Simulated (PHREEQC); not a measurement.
PHREEQC input (ion-association model, wateq4f.dat):

```
SOLUTION_MASTER_SPECIES
  An  An-  0  An  62.0  # stands for a non-complexing anion
SOLUTION_SPECIES
  An- = An-
    -log_k 0
    -gamma 3.0 0
PHASES
  Fix_H+
    H+ = H+
    -log_k 0
SOLUTION 1
  temp 25
  units mmol/kgw
  pH 7 charge
  Cl 0.108
  Cd 0.054
  B 10
  Na 5
  An 5
END
SELECTED_OUTPUT 1
  -reset false
  -pH true
  -pe true
  -ionic_strength true
  -water true
  -totals B Cd Cl Na
  -molalities Hfo_wOH Hfo_wOH2+ Hfo_wO- Hfo_sOH Hfo_sOH2+ Hfo_sO- Hfo_sOCd+ Hfo_wOCd+ Hfo_wH2BO3
  -saturation_indices Cd(OH)2 CdOHCl Halite
USER_PUNCH 1
  -headings sigma psi
  10 PUNCH EDL("sigma", "Hfo"), EDL("psi", "Hfo")
PRINT
  -reset false
USE solution 1
SURFACE 1
  Hfo_wOH 0.0058427 600 2.6
  Hfo_sOH 0.000146067
EQUILIBRIUM_PHASES 1
  Fix_H+ -4 HAn 10
    -force_equality true
  O2(g) -0.68 10
END
# ... the last block is repeated for the other 16 points of pH, with NaOH or the acid as the point needs
```

Selected output (columns that matter, 17 of 17 rows; pH added in front):

```
pH	mu	B	Cd	Cl	Na	m_Hfo_wOH	m_Hfo_wOH2+	m_Hfo_wO-	m_Hfo_sOH	si_Cd(OH)2	si_CdOHCl	si_Halite	sigma	psi
4	0.0068418	0.0098937	5.3954e-05	0.000108	0.005	0.0025721	0.0031157	4.8642e-05	6.5472e-05	-10.073	-7.9495	-7.9271	0.19454	0.1897
4.5	0.0063155	0.0098639	5.3657e-05	0.000108	0.005	0.0033027	0.0022951	0.00010887	8.434e-05	-9.0702	-7.4452	-7.9245	0.1387	0.1744
5	0.005929	0.0098436	5.1582e-05	0.000108	0.005	0.0038043	0.0016852	0.00019674	9.6132e-05	-8.0833	-6.9572	-7.9223	0.094547	0.15639
5.5	0.0056244	0.0098316	4.0608e-05	0.000108	0.005	0.0041022	0.0012677	0.0003041	9.6091e-05	-7.1838	-6.5566	-7.9203	0.061829	0.13606
6	0.0053653	0.0098255	1.7059e-05	0.000108	0.005	0.0042554	0.00099528	0.0004168	8.252e-05	-6.5576	-6.4289	-7.9182	0.038761	0.11364
6.5	0.0051972	0.0098232	3.1743e-06	0.000108	0.005	0.004319	0.00083205	0.0005136	7.3543e-05	-6.286	-6.6564	-7.9168	0.023177	0.089044
7	0.005106	0.009823	3.8716e-07	0.000108	0.005	0.0043413	0.0007382	0.00058489	7.1868e-05	-6.1989	-7.069	-7.9162	0.012956	0.062673
7.5	0.0052478	0.009825	4.2554e-08	0.000108	0.0051968	0.004349	0.00068209	0.00063525	7.1716e-05	-6.1602	-7.5306	-7.9002	0.0062825	0.035171
8	0.0056785	0.0098316	4.5993e-09	0.000108	0.0056684	0.0043545	0.00064256	0.00067602	7.1694e-05	-6.1333	-8.005	-7.8649	0.0012358	0.0071593
8.5	0.0067822	0.0098499	5.1069e-10	0.000108	0.0068147	0.004365	0.00060473	0.00072177	7.1633e-05	-6.1055	-8.4802	-7.7908	-0.0040185	-0.020798
9	0.0090736	0.0098888	6.1667e-11	0.00010799	0.0091707	0.0043818	0.00055228	0.00079642	7.1423e-05	-6.0633	-8.9434	-7.6724	-0.012009	-0.047946
9.5	0.012032	0.0099391	8.7664e-12	0.00010799	0.012237	0.0043789	0.00047259	0.00092949	7.0757e-05	-5.992	-9.378	-7.5584	-0.025382	-0.073538
10	0.014243	0.0099745	1.7841e-12	0.00010798	0.01461	0.0043009	0.00036984	0.0011458	6.9075e-05	-5.883	-9.7728	-7.4889	-0.045436	-0.097279
10.5	0.015594	0.0099902	7.7261e-13	0.00010798	0.016188	0.0040921	0.00025898	0.0014813	6.5545e-05	-5.7272	-10.119	-7.4485	-0.073489	-0.11898
11	0.017004	0.0099956	7.8651e-13	0.00010798	0.017911	0.0036872	0.00015616	0.0019945	5.9003e-05	-5.5071	-10.401	-7.4086	-0.11221	-0.13824
11.5	0.020049	0.0099971	1.4503e-12	0.00010798	0.021391	0.0029956	7.4224e-05	0.0027696	4.7922e-05	-5.1841	-10.582	-7.3396	-0.16609	-0.15405
12	0.028845	0.0099974	5.0975e-12	0.00010797	0.030784	0.0019267	2.1856e-05	0.0038912	3.0821e-05	-4.6533	-10.562	-7.2011	-0.23988	-0.16355
```

Complexes and solids missing from the database can't appear.
